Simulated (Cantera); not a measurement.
Input (Python, Cantera) and output of one run.

```python
import numpy as np
import cantera as ct

gas_names = """
    Br Br2 H HBr H2 Si SiBr SiBr2 SiBr3 SiBr4 SiH SiHBr3 SiH2 SiH2Br2 SiH3 SiH3Br SiH4 Si2 Si3
""".split()
cond_names = """
    Br2(cr) Br2(L) Si(cr) Si(L)
""".split()


# ... load() reads the species with a 1 bar reference pressure and builds the phases ...
atoms = {
    'Si': {'Si': 1},
    'HBr': {'H': 1, 'Br': 1},
    'Br2': {'Br': 2},
}
top_T = {}  # K; cautious upper limits of use, not melting points


# ... equilibrate(T, P, feed) seeds the gas with the atoms and calls Mixture.equilibrate('TP', solver="vcs", rtol=1e-11, max_steps=5000) ...
results = []
feed = {'Si': 1, 'HBr': 1, 'Br2': 0.83}  # mol
T = 1073.15  # K
P = 85  # Pa
mix = equilibrate(T, P, feed)
results.append((T, P, feed, dict(zip(mix.species_names, mix.species_moles))))
print(gas.report(threshold=0.001))
for i in range(1, mix.n_phases):
    print(f"{mix.phase(i).name:16s} {mix.phase_moles(i):12.5e} mol")
```

Result:

```
       temperature   1073.2 K
          pressure   85 Pa
           density   0.001697 kg/m^3
  mean mol. weight   178.14 kg/kmol
   phase of matter   gas

                          1 kg             1 kmol
                     ---------------   ---------------
          enthalpy       -7.2149e+05       -1.2853e+08  J
   internal energy       -7.7157e+05       -1.3745e+08  J
           entropy            2334.7        4.1591e+05  J/K
    Gibbs function        -3.227e+06       -5.7486e+08  J
 heat capacity c_p            365.07             65034  J/K
 heat capacity c_v             318.4             56719  J/K

                      mass frac. Y      mole frac. X     chem. pot. / RT
                     ---------------   ---------------   ---------------
               HBr          0.077657           0.17097           -38.812
                H2         0.0033274           0.29402           -25.978
             SiBr2           0.13479            0.1278           -55.457
             SiBr3          0.027603          0.018362           -81.279
             SiBr4           0.74934           0.38391            -107.1
            SiHBr3         0.0071854         0.0047619           -94.269
     [  +13 minor]        9.5021e-05        0.00017342

Br2(L)            0.00000e+00 mol
Si(cr)            2.99766e-01 mol
```

Cantera equilibrium calculation (NASA polynomials, part measured and part estimated; ideal gas, pure solids and liquids). The tables' values for SiBr3 are old estimates; treat these amounts as uncertain.
